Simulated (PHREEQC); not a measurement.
PHREEQC input (ion-association model, phreeqc.dat):

```
SOLUTION 1
  temp 25
  units mol/kgw
  pH 7 charge
  F 0.1044
  N(-3) 0.0522
END
```

Output (species under 1e-10 mol/kgw left out):

```
Initial solution 1.

-----------------------------Solution composition------------------------------

	Elements           Molality       Moles

	F                 1.044e-01   1.044e-01
	N(-3)             5.220e-02   5.220e-02

----------------------------Description of solution----------------------------

                                       pH  =   3.096      Charge balance
                                       pe  =   4.000
    Specific Conductance (µS/cm,  25°C)  = 5818
                        Density (g/cm³)  =   0.99841
                               Volume (L)  =   1.00458
                        Activity of water  =   0.997
                 Ionic strength (mol/kgw)  =   5.314e-02
                       Mass of water (kg)  =   1.000e+00
                 Total alkalinity (eq/kg)  =  -5.220e-02
                       Temperature (°C)  =  25.00
                  Electrical balance (eq)  =  -9.986e-11
 Percent error, 100*(Cat-|An|)/(Cat+|An|)  =  -0.00
                               Iterations  =   7
                                  Total H  = 1.112734e+02
                                  Total O  = 5.550622e+01

----------------------------Distribution of species----------------------------

                                               Log       Log       Log    mole V
   Species          Molality    Activity  Molality  Activity     Gamma  cm³/mol

   H+              9.415e-04   8.015e-04    -3.026    -3.096    -0.070      0.00
   H2O             5.551e+01   9.975e-01     1.744    -0.001     0.000     18.07
F             1.044e-01
   F-              4.552e-02   3.675e-02    -1.342    -1.435    -0.093     -1.13
   HF              4.364e-02   4.418e-02    -1.360    -1.355     0.005     12.50
   HF2-            7.619e-03   6.230e-03    -2.118    -2.206    -0.087     22.25
N(-3)         5.220e-02
   NH4+            5.220e-02   4.157e-02    -1.282    -1.381    -0.099     18.12
   NH3             2.920e-08   2.956e-08    -7.535    -7.529     0.005     24.42

------------------------------Saturation indices-------------------------------

  Phase               SI** log IAP   log K(298 K,   1 atm)

  H2(g)           -14.24    -17.34   -3.10  H2
  H2O(g)           -1.50     -0.00    1.50  H2O
  NH3(g)           -9.33     -7.53    1.80  NH3
  O2(g)           -54.81    -57.70   -2.89  O2

**For a gas, SI = log10(fugacity). Fugacity = pressure * phi / 1 atm.
  For ideal gases, phi = 1.
```

This is a speciation only: nothing precipitates in the calculation. Rows of some solids may be left out of the saturation table. The pe isn't typed and stays at its default of 4, so the indices of metals, sulfur and redox gases mean little. The printed conductance leaves out ions that have no diffusion coefficient in the database.
